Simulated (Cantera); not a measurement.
An isothermal, constant-pressure homogeneous reactor starts with C₂H₆ : O₂ : N₂ = 0.005 : 0.027 : 1 (molar parts), at 925 K and 101000 Pa. Integrator tolerance rtol = 1e-08.

Detailed kinetics in Cantera: GRI-Mech 3.0 (53 species, 325 reactions). Below about 1000 K GRI-Mech 3.0 lacks low-temperature oxidation paths. The temperature is held fixed by assumption; the heat of reaction is taken as removed at once.

Question: What does this change do: 0.0022 parts CH4 added?

Answer: 
```
quantity                                             before                                     after
------------------  ---------------------------------------  ----------------------------------------
x(C₂H₆) at 10.0 s    0.00436 (gas-phase equilibrium <1e-12)    2.86e-9 (gas-phase equilibrium <1e-12)
x(O₂) at 10.0 s      0.0259 (gas-phase equilibrium 0.00918)   0.00789 (gas-phase equilibrium 0.00492)
x(CH₂CO) at 10.0 s   1.77e-6 (gas-phase equilibrium <1e-12)    4.27e-9 (gas-phase equilibrium <1e-12)
x(NO₂) at 10.0 s     <1e-12 (gas-phase equilibrium 5.94e-8)  1.45e-11 (gas-phase equilibrium 3.18e-8)
x(CH₃) at 10.0 s    4.52e-10 (gas-phase equilibrium <1e-12)    7.59e-9 (gas-phase equilibrium <1e-12)
x(H₂O) at 10.0 s    0.000462 (gas-phase equilibrium 0.0145)     0.0184 (gas-phase equilibrium 0.0187)
```
